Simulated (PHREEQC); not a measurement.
Part of a PHREEQC output (ion-association model, wateq4f.dat) (species under 1e-09 mol/kgw left out):

```
Initial solution 1.

-----------------------------Solution composition------------------------------

	Elements           Molality       Moles

	B                 2.800e-01   2.800e-01
	C(4)              1.142e-05   1.142e-05  Equilibrium with CO2(g)
	Cl                5.000e-03   5.000e-03
	Cu(2)             2.500e-03   2.500e-03

----------------------------Description of solution----------------------------

                                       pH  =   4.830      Charge balance
                                       pe  =   4.000
                        Activity of water  =   0.995
                 Ionic strength (mol/kgw)  =   7.463e-03
                       Mass of water (kg)  =   1.000e+00
                 Total alkalinity (eq/kg)  =   3.666e-14
                       Total CO2 (mol/kg)  =   1.142e-05
                       Temperature (°C)  =  25.00
                  Electrical balance (eq)  =   4.963e-14
 Percent error, 100*(Cat-|An|)/(Cat+|An|)  =   0.00
                               Iterations  =  16
                                  Total H  = 1.118524e+02
                                  Total O  = 5.634624e+01

----------------------------Distribution of species----------------------------

                                               Log       Log       Log    mole V
   Species          Molality    Activity  Molality  Activity     Gamma  cm³/mol

   H+              1.604e-05   1.479e-05    -4.795    -4.830    -0.035      0.00
   H2O             5.551e+01   9.951e-01     1.744    -0.002     0.000     18.07
B             2.800e-01
   H3BO3           2.800e-01   2.805e-01    -0.553    -0.552     0.001     (0)
   H2BO3-          1.200e-05   1.091e-05    -4.921    -4.962    -0.041     (0)
C(4)          1.142e-05
   CO2             1.075e-05   1.077e-05    -4.969    -4.968     0.001     (0)
   HCO3-           3.518e-07   3.222e-07    -6.454    -6.492    -0.038     (0)
   CuHCO3+         3.091e-07   2.823e-07    -6.510    -6.549    -0.039     (0)
   CuCO3           9.574e-09   9.591e-09    -8.019    -8.018     0.001     (0)
Cl            5.000e-03
   Cl-             4.976e-03   4.539e-03    -2.303    -2.343    -0.040     (0)
   CuCl+           2.340e-05   2.136e-05    -4.631    -4.670    -0.040     (0)
   CuCl2           5.198e-08   5.207e-08    -7.284    -7.283     0.001     (0)
Cu(2)         2.500e-03
   Cu+2            2.473e-03   1.748e-03    -2.607    -2.757    -0.151     (0)
   CuCl+           2.340e-05   2.136e-05    -4.631    -4.670    -0.040     (0)
   CuOH+           1.288e-06   1.176e-06    -5.890    -5.929    -0.040     (0)
   Cu2(OH)2+2      8.704e-07   6.054e-07    -6.060    -6.218    -0.158     (0)
   CuHCO3+         3.091e-07   2.823e-07    -6.510    -6.549    -0.039     (0)
   Cu(OH)2         1.651e-07   1.653e-07    -6.782    -6.782     0.001     (0)
   CuCl2           5.198e-08   5.207e-08    -7.284    -7.283     0.001     (0)
   CuCO3           9.574e-09   9.591e-09    -8.019    -8.018     0.001     (0)

------------------------------Saturation indices-------------------------------

  Phase               SI** log IAP   log K(298 K,   1 atm)

  Atacamite        -0.71      6.63    7.34  Cu2(OH)3Cl
  Azurite          -5.69     -1.94    3.75  Cu3(OH)2(CO3)2
  CO2(g)           -3.50     -4.97   -1.47  CO2
  Cu(OH)2          -1.74      6.90    8.64  Cu(OH)2
  CuCO3            -5.12    -14.75   -9.63  CuCO3
  H2(g)           -17.66    -20.81   -3.15  H2
  H2O(g)           -1.51     -0.00    1.51  H2O
  Malachite        -2.67      2.48    5.15  Cu2(OH)2CO3
  Melanothallite  -11.17     -7.44    3.73  CuCl2
  O2(g)           -47.87    -50.76   -2.89  O2
  Tenorite         -0.72      6.90    7.62  CuO

**For a gas, SI = log10(fugacity). Fugacity = pressure * phi / 1 atm.
  For ideal gases, phi = 1.
```

### Question
What share of the C does its main species hold, and what mean charge does dissolved C carry?

### Answer
CO2 holds 94 % of the C; over all its species the charge per C is 0.00.

This is a speciation only: nothing precipitates in the calculation. Rows of some solids may be left out of the saturation table. The pe isn't typed and stays at its default of 4, so the indices of metals, sulfur and redox gases mean little.
